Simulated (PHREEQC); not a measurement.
Part of a PHREEQC output (ion-association model, wateq4f.dat) (species under 1e-09 mol/kgw left out):

```
Initial solution 1.

-----------------------------Solution composition------------------------------

	Elements           Molality       Moles

	As(5)             2.000e-03   2.000e-03
	Cu(2)             4.000e-05   4.000e-05
	S(6)              8.240e-03   8.240e-03

----------------------------Description of solution----------------------------

                                       pH  =   1.922      Charge balance
                                       pe  =   4.000
                        Activity of water  =   1.000
                 Ionic strength (mol/kgw)  =   1.810e-02
                       Mass of water (kg)  =   1.000e+00
                 Total alkalinity (eq/kg)  =  -1.840e-02
                       Temperature (°C)  =  25.00
                  Electrical balance (eq)  =  -1.064e-12
 Percent error, 100*(Cat-|An|)/(Cat+|An|)  =  -0.00
                               Iterations  =   9
                                  Total H  = 1.110348e+02
                                  Total O  = 5.554718e+01

----------------------------Distribution of species----------------------------

                                               Log       Log       Log    mole V
   Species          Molality    Activity  Molality  Activity     Gamma  cm³/mol

   H+              1.341e-02   1.198e-02    -1.872    -1.922    -0.049      0.00
   H2O             5.551e+01   9.996e-01     1.744    -0.000     0.000     18.07
As(5)         2.000e-03
   H3AsO4          1.352e-03   1.357e-03    -2.869    -2.867     0.002     (0)
   H2AsO4-         6.484e-04   5.678e-04    -3.188    -3.246    -0.058     (0)
   HAsO4-2         5.578e-09   3.278e-09    -8.253    -8.484    -0.231     (0)
Cu(2)         4.000e-05
   Cu+2            2.991e-05   1.815e-05    -4.524    -4.741    -0.217     (0)
   CuSO4           1.009e-05   1.013e-05    -4.996    -4.994     0.002     (0)
S(6)          8.240e-03
   SO4-2           4.596e-03   2.734e-03    -2.338    -2.563    -0.226     (0)
   HSO4-           3.634e-03   3.185e-03    -2.440    -2.497    -0.057     (0)
   CuSO4           1.009e-05   1.013e-05    -4.996    -4.994     0.002     (0)

------------------------------Saturation indices-------------------------------

  Phase               SI** log IAP   log K(298 K,   1 atm)

  Antlerite       -17.39     -9.10    8.29  Cu3(OH)4SO4
  As2O5(cr)       -13.96     -5.73    8.23  As2O5
  Brochantite     -25.34    -10.00   15.34  Cu4(OH)6SO4
  Chalcanthite     -4.67     -7.31   -2.64  CuSO4:5H2O
  Cu(OH)2          -9.54     -0.90    8.64  Cu(OH)2
  Cu3(AsO4)2:6w   -15.53    -50.65  -35.12  Cu3(AsO4)2:6H2O
  CuOCuSO4        -19.73     -8.20   11.53  CuO:CuSO4
  CuSO4           -10.31     -7.30    3.01  CuSO4
  H2(g)           -11.84    -14.99   -3.15  H2
  H2O(g)           -1.51     -0.00    1.51  H2O
  Langite         -26.79    -10.00   16.79  Cu4(OH)6SO4:H2O
  O2(g)           -59.50    -62.39   -2.89  O2
  Tenorite         -8.52     -0.90    7.62  CuO

**For a gas, SI = log10(fugacity). Fugacity = pressure * phi / 1 atm.
  For ideal gases, phi = 1.
```

Task: What share of the S does its main species hold, and what mean charge does dissolved S carry?

Result: SO4-2 holds 56 % of the S; over all its species the charge per S is -1.56.

This is a speciation only: nothing precipitates in the calculation. Complexes and solids missing from the database can't appear. The database has no arsenate complexes of Cu. Rows of some solids may be left out of the saturation table. The pe isn't typed and stays at its default of 4, so the indices of metals, sulfur and redox gases mean little.
